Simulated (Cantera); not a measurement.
Feed: 1 mol Si, a varied amount of HBr, 1.8 mol H2, equilibrated at 1275 K and 0.133 bar.

Method: chemical equilibrium by Gibbs-energy minimisation in Cantera with the NASA 1993 tables (ideal gas, pure condensed phases). Candidate condensed phases: Br2, Si; 19 gas species. The tables' values for SiBr3 are old estimates; treat these amounts as uncertain. The numbers say what is thermodynamically allowed, not how fast it happens.

x: gas mole fraction; n: condensed amount in mol.

```tsv
n(HBr) (mol)	x H2	x HBr	x SiBr4	x SiBr2	x SiBr3	x SiHBr3	n Si(s)
2.7	0.683	0.154	0.0787	0.0644	0.0104	0.00857	0.331
3.4	0.661	0.157	0.0910	0.0693	0.0116	0.00939	0.146
4.4	0.623	___	___	___	0.0110	___	0
5.6	0.549	0.298	0.119	0.0209	0.00728	0.00537	0
7.1	___	___	___	___	0.00444	___	0
9.1	0.375	0.524	0.0926	0.00361	0.00267	0.00163	0
12	0.293	0.628	0.0739	0.00156	0.00157	0.000847	0
```

Q: Some entries are withheld; supply them.

A: 
- 7.1, x H2: 0.462
- 7.1, x HBr: 0.412
- 7.1, x SiBr4: 0.109
- 7.1, x SiBr2: 0.00845
- 7.1, x SiHBr3: 0.00301
- 4.4, x HBr: 0.195
- 4.4, x SiBr4: 0.110
- 4.4, x SiBr2: 0.0512
- 4.4, x SiHBr3: 0.00863
